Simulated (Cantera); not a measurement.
A closed system holds: 1 mol CH3SiCl3, a varied amount of CH4, 550 mol H2, held at 6.40 mbar.

These are equilibrium values from Cantera (NASA tables, ideal gas, pure condensed phases), not measurements of a reactor. Candidate condensed phases: C, C6H6, C7H8, C8H18, Si, SiC; 109 gas species. The feed counts by its element totals alone. The tables' values for SiCl3 are old estimates. Kinetics and transport are ignored.

Question: What condenses at these points (T in K, n(CH4) in mol): (2048, 0.073); (1948, 0.2); (2548, 0.2); (1548, 0.12); (1448, 0.12); (1548, 0.42)?

Answer: 
| T (K) | n(CH4) in mol | condensed phases | Si condensed (%) |
|---|---|---|---|
| 2048 | 0.073 | SiC | 34.2 |
| 1948 | 0.2 | SiC | 85.7 |
| 2548 | 0.2 | gas only | 0.0 |
| 1548 | 0.12 | C + SiC | 99.9 |
| 1448 | 0.12 | C + SiC | 100.0 |
| 1548 | 0.42 | C + SiC | 99.9 |
